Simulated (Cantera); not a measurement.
Input (Python, Cantera) and output of one run.

```python
import numpy as np
import cantera as ct

gas_names = """
    N2O N NO2 NO VO2
""".split()
cond_names = """
    V2O4(I) V2O4(II) V2O4(L) V2O5(s) V2O5(L) VO(s) VO(L) V(cr) V(L) VN(s)
""".split()


# ... load() reads the species with a 1 bar reference pressure and builds the phases ...
species = {s.name: s for s in load("nasa_gas.yaml", gas_names) + load("nasa_condensed.yaml", cond_names)}
# Each term lists the table entries of one substance; the one whose range holds T is used.
reactions = {
    'N2O(g) + V2O4 = V2O5 + 2 N(g)':
        [(-1, ['N2O']), (-1, ['V2O4(I)', 'V2O4(II)', 'V2O4(L)']), (1, ['V2O5(s)', 'V2O5(L)']), (2, ['N'])],
    'V2O4 + N(g) = 2 VO + NO2(g)':
        [(-1, ['V2O4(I)', 'V2O4(II)', 'V2O4(L)']), (-1, ['N']), (2, ['VO(s)', 'VO(L)']), (1, ['NO2'])],
    'V2O4 + 4 N2O(g) = 8 NO(g) + 2 V':
        [(-1, ['V2O4(I)', 'V2O4(II)', 'V2O4(L)']), (-4, ['N2O']), (8, ['NO']), (2, ['V(cr)', 'V(L)'])],
    'VO2(g) + 2 VN = 3 V + 2 NO(g)':
        [(-1, ['VO2']), (-2, ['VN(s)']), (3, ['V(cr)', 'V(L)']), (2, ['NO'])],
}


def pick(names, T):
    return next(species[n] for n in names if species[n].thermo.min_temp <= T <= species[n].thermo.max_temp)


results = []
for label, terms in reactions.items():
    print(label)
    print("     T/K   dH/kJ  dS/(J/K)   dG/kJ   log10 K")
    for T in [300, 925, 1000, 1075, 1150, 1225, 1300, 1375]:
        used = [(nu, pick(names, T)) for nu, names in terms]
        dH = sum(nu * s.thermo.h(T) for nu, s in used) / 1e6
        dS = sum(nu * s.thermo.s(T) for nu, s in used) / 1e3
        dG = dH - T * dS / 1e3
        logK = -dG * 1e6 / (ct.gas_constant * T * np.log(10))
        results.append((label, T, dH, dS, dG, logK, [s.name for _, s in used]))
        print(f"{T:8g} {dH:8.1f} {dS:8.1f} {dG:8.1f} {logK:8.2f}")
```

It prints:

```
N2O(g) + V2O4 = V2O5 + 2 N(g)
     T/K   dH/kJ  dS/(J/K)   dG/kJ   log10 K
     300    740.4    113.8    706.2  -122.97
     925    739.4    102.5    644.6   -36.40
    1000    805.1    172.2    633.0   -33.06
    1075    806.3    173.3    620.0   -30.13
    1150    807.2    174.1    607.0   -27.57
    1225    808.0    174.8    593.9   -25.32
    1300    808.7    175.3    580.8   -23.33
    1375    809.1    175.7    567.6   -21.56
V2O4 + N(g) = 2 VO + NO2(g)
     T/K   dH/kJ  dS/(J/K)   dG/kJ   log10 K
     300    125.1     61.4    106.7   -18.58
     925    107.5     19.0     89.9    -5.08
    1000    106.8     18.4     88.5    -4.62
    1075    106.3     17.8     87.1    -4.23
    1150    105.9     17.5     85.8    -3.90
    1225    105.5     17.2     84.5    -3.60
    1300    105.3     17.0     83.2    -3.34
    1375    105.2     16.9     82.0    -3.11
V2O4 + 4 N2O(g) = 8 NO(g) + 2 V
     T/K   dH/kJ  dS/(J/K)   dG/kJ   log10 K
     300   1831.0    760.4   1602.9  -279.08
     925   1802.1    704.4   1150.5   -64.97
    1000   1798.5    700.6   1097.8   -57.34
    1075   1794.7    697.0   1045.4   -50.80
    1150   1790.9    693.6    993.3   -45.12
    1225   1787.1    690.3    941.4   -40.14
    1300   1783.2    687.3    889.7   -35.75
    1375   1779.3    684.4    838.3   -31.85
VO2(g) + 2 VN = 3 V + 2 NO(g)
     T/K   dH/kJ  dS/(J/K)   dG/kJ   log10 K
     300    849.5    168.6    798.9  -139.10
     925    848.7    169.1    692.3   -39.09
    1000    848.3    168.7    679.6   -35.50
    1075    848.0    168.3    667.0   -32.41
    1150    847.7    168.1    654.4   -29.72
    1225    847.4    167.9    641.8   -27.37
    1300    847.2    167.7    629.2   -25.28
    1375    847.1    167.6    616.6   -23.43
```

Source: NASA polynomial tables (part measured, part estimated), evaluated in Cantera. VN, VO: taken at fixed stoichiometry. Condensed species are held in their standard states even where they would react or evaporate.
